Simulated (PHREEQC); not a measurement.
PHREEQC input (ion-association model, phreeqc.dat):

```
SOLUTION 1
  temp 25
  pressure 300
  units mol/kgw
  pH 7 charge
  F 0.9063
  Si 0.15
  P 0.18
  S(6) 0.066
END
```

Output:

```
Initial solution 1.

-----------------------------Solution composition------------------------------

	Elements           Molality       Moles

	F                 9.063e-01   9.063e-01
	P                 1.800e-01   1.800e-01
	S(6)              6.600e-02   6.600e-02
	Si                1.500e-01   1.500e-01

----------------------------Description of solution----------------------------

                                       pH  =   0.535      Charge balance
                                       pe  =   4.000
    Specific Conductance (µS/cm,  25°C)  = 97354
                        Density (g/cm³)  =   1.03839
                               Volume (L)  =   1.00727
                        Activity of water  =   0.987
                 Ionic strength (mol/kgw)  =   5.396e-01
                       Mass of water (kg)  =   1.000e+00
                 Total alkalinity (eq/kg)  =  -1.218e+00
                       Temperature (°C)  =  25.00
                           Pressure (atm)  = 300.00
                  Electrical balance (eq)  =  -3.893e-13
 Percent error, 100*(Cat-|An|)/(Cat+|An|)  =  -0.00
                               Iterations  =  13
                                  Total H  = 1.120002e+02
                                  Total O  = 5.649496e+01

----------------------------Distribution of species----------------------------

                                               Log       Log       Log    mole V
   Species          Molality    Activity  Molality  Activity     Gamma  cm³/mol

   H+              3.810e-01   2.914e-01    -0.419    -0.535    -0.116      0.00
   OH-             6.915e-14   4.360e-14   -13.160   -13.360    -0.200     -1.88
   H2O             5.551e+01   9.866e-01     1.744    -0.006     0.000     17.83
F             9.063e-01
   SiF6-2          1.488e-01   3.184e-02    -0.827    -1.497    -0.670     44.12
   HF              1.334e-02   1.511e-02    -1.875    -1.821     0.054     13.05
   F-              6.425e-05   4.052e-05    -4.192    -4.392    -0.200      0.07
   HF2-            2.826e-06   2.087e-06    -5.549    -5.680    -0.132     22.78
H(0)          7.498e-13
   H2              3.749e-13   4.245e-13   -12.426   -12.372     0.054     28.48
O(0)          0.000e+00
   O2              0.000e+00   0.000e+00   -67.974   -67.920     0.054     29.99
P             1.800e-01
   H3PO4           1.724e-01   1.952e-01    -0.764    -0.710     0.054     46.11
   H2PO4-          7.627e-03   5.272e-03    -2.118    -2.278    -0.160     34.05
   HPO4-2          7.023e-09   1.503e-09    -8.154    -8.823    -0.670     10.24
   PO4-3           1.559e-19   3.171e-21   -18.807   -20.499    -1.692    -15.17
S(6)          6.600e-02
   HSO4-           5.628e-02   4.157e-02    -1.250    -1.381    -0.132     40.25
   SO4-2           9.723e-03   1.979e-03    -2.012    -2.703    -0.691     15.76
Si            1.500e-01
   SiF6-2          1.488e-01   3.184e-02    -0.827    -1.497    -0.670     44.12
   H4SiO4          1.186e-03   1.342e-03    -2.926    -2.872     0.054     52.46
   H3SiO4-         1.389e-12   9.010e-13   -11.857   -12.045    -0.188     29.34
   H2SiO4-2        1.319e-24   3.010e-25   -23.880   -24.521    -0.642     (0)

------------------------------Saturation indices-------------------------------

  Phase               SI** log IAP   log K(298 K, 300 atm)

  Chalcedony        0.66     -2.86   -3.52  SiO2
  H2(g)            -9.12    -12.37   -3.25  H2
  H2O(g)           -1.41     -0.01    1.41  H2O
  O2(g)           -64.87    -67.92   -3.05  O2
  Quartz            1.09     -2.86   -3.95  SiO2
  SiO2(a)          -0.06     -2.86   -2.80  SiO2

**For a gas, SI = log10(fugacity). Fugacity = pressure * phi / 1 atm.
  For ideal gases, phi = 1.
```

This is a speciation only: nothing precipitates in the calculation. The solution is supersaturated, for example in Quartz (slow to form), Chalcedony (slow to form), so a real one may precipitate; this is no full list. Under pressure, the constants of complexes without a molar volume in the database are unreliable. SiF6-2 is the database's only silicon fluoride. Rows of some solids may be left out of the saturation table. The pe isn't typed and stays at its default of 4, so the indices of metals, sulfur and redox gases mean little. The printed conductance leaves out ions that have no diffusion coefficient in the database. Solids without a molar volume get a wrong pressure term in the table.
